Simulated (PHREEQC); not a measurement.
PHREEQC input (ion-association model, wateq4f.dat):

```
SOLUTION 1
  temp 25
  units mol/kgw
  pH 7 charge
  S(6) 0.061
  Cl 0.24
  Cu(2) 0.12
END
```

Output (species under 1e-12 mol/kgw left out):

```
Initial solution 1.

-----------------------------Solution composition------------------------------

	Elements           Molality       Moles

	Cl                2.400e-01   2.400e-01
	Cu(2)             1.200e-01   1.200e-01
	S(6)              6.100e-02   6.100e-02

----------------------------Description of solution----------------------------

                                       pH  =   1.158      Charge balance
                                       pe  =   4.000
                        Activity of water  =   0.992
                 Ionic strength (mol/kgw)  =   3.892e-01
                       Mass of water (kg)  =   1.000e+00
                 Total alkalinity (eq/kg)  =  -1.220e-01
                       Temperature (°C)  =  25.00
                  Electrical balance (eq)  =   2.918e-11
 Percent error, 100*(Cat-|An|)/(Cat+|An|)  =   0.00
                               Iterations  =  11
                                  Total H  = 1.111344e+02
                                  Total O  = 5.575022e+01

----------------------------Distribution of species----------------------------

                                               Log       Log       Log    mole V
   Species          Molality    Activity  Molality  Activity     Gamma  cm³/mol

   H+              8.994e-02   6.951e-02    -1.046    -1.158    -0.112      0.00
   H2O             5.551e+01   9.918e-01     1.744    -0.004     0.000     18.07
Cl            2.400e-01
   Cl-             2.241e-01   1.483e-01    -0.649    -0.829    -0.179     (0)
   CuCl+           1.446e-02   9.668e-03    -1.840    -2.015    -0.175     (0)
   CuCl2           7.038e-04   7.698e-04    -3.153    -3.114     0.039     (0)
   CuCl3-          6.057e-07   4.050e-07    -6.218    -6.393    -0.175     (0)
   CuCl4-2         1.280e-09   3.009e-10    -8.893    -9.522    -0.629     (0)
Cu(2)         1.200e-01
   Cu+2            9.018e-02   2.423e-02    -1.045    -1.616    -0.571     (0)
   CuSO4           1.465e-02   1.603e-02    -1.834    -1.795     0.039     (0)
   CuCl+           1.446e-02   9.668e-03    -1.840    -2.015    -0.175     (0)
   CuCl2           7.038e-04   7.698e-04    -3.153    -3.114     0.039     (0)
   CuCl3-          6.057e-07   4.050e-07    -6.218    -6.393    -0.175     (0)
   CuOH+           5.170e-09   3.456e-09    -8.287    -8.461    -0.175     (0)
   CuCl4-2         1.280e-09   3.009e-10    -8.893    -9.522    -0.629     (0)
   Cu2(OH)2+2      1.836e-11   5.228e-12   -10.736   -11.282    -0.546     (0)
S(6)          6.100e-02
   HSO4-           3.206e-02   2.190e-02    -1.494    -1.660    -0.166     (0)
   CuSO4           1.465e-02   1.603e-02    -1.834    -1.795     0.039     (0)
   SO4-2           1.428e-02   3.241e-03    -1.845    -2.489    -0.644     (0)

------------------------------Saturation indices-------------------------------

  Phase               SI** log IAP   log K(298 K,   1 atm)

  Antlerite       -11.01     -2.72    8.29  Cu3(OH)4SO4
  Atacamite        -7.94     -0.60    7.34  Cu2(OH)3Cl
  Brochantite     -17.37     -2.03   15.34  Cu4(OH)6SO4
  Chalcanthite     -1.48     -4.12   -2.64  CuSO4:5H2O
  Cu(OH)2          -7.95      0.69    8.64  Cu(OH)2
  CuOCuSO4        -14.94     -3.41   11.53  CuO:CuSO4
  CuSO4            -7.12     -4.11    3.01  CuSO4
  H2(g)           -10.32    -13.47   -3.15  H2
  H2O(g)           -1.51     -0.00    1.51  H2O
  Langite         -18.82     -2.03   16.79  Cu4(OH)6SO4:H2O
  Melanothallite   -7.00     -3.27    3.73  CuCl2
  O2(g)           -62.56    -65.46   -2.89  O2
  Tenorite         -6.92      0.70    7.62  CuO

**For a gas, SI = log10(fugacity). Fugacity = pressure * phi / 1 atm.
  For ideal gases, phi = 1.
```

No solid was allowed to form. Rows of some solids may be left out of the saturation table. The pe isn't typed and stays at its default of 4, so the indices of metals, sulfur and redox gases mean little.
